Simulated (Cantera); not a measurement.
Feed: 1 mol Ti(OiPr)4, 0.74 mol C3H8, 56 mol N2, held at 1452 °C and 38000 Pa.

Cantera equilibrium calculation (NASA polynomials, part measured and part estimated; ideal gas, pure solids and liquids). Candidate condensed phases: C, C6H6, C7H8, C8H18, H2O, Ti, TiC, TiN, TiO, TiO2, Ti2O3, Ti3O5, Ti4O7; 139 gas species. The feed counts by its element totals alone. TiN: taken at fixed stoichiometry. Rates play no part.

Base state: N2 0.725, H2 0.221, CO 0.0523, HCN 0.00168, H 0.000142, HNC 5.34e-5, C2H2 (acetylene) 2.03e-5, CH4 1.85e-5 (mole fractions); condensed: C(graphite) + TiN(s).

Task: What changes in the equilibrium state with this change: temperature from 1452 °C to 1252 °C?

Result: 
| species | before | after |
|---|---|---|
| N2 | 0.725 | 0.726 |
| H2 | 0.221 | 0.221 |
| CO | 0.0523 | 0.0523 |
| HCN | 0.00168 | 0.000504 |
| H | 0.000142 | 1.81e-5 |
| C2H2 (acetylene) | 2.03e-5 | 2.68e-6 |
| HNC | 5.34e-5 | 9.21e-6 |
| C(graphite), mol | 10.1 | 10.2 |
| TiN(s), mol | 1.00 | 1.00 |
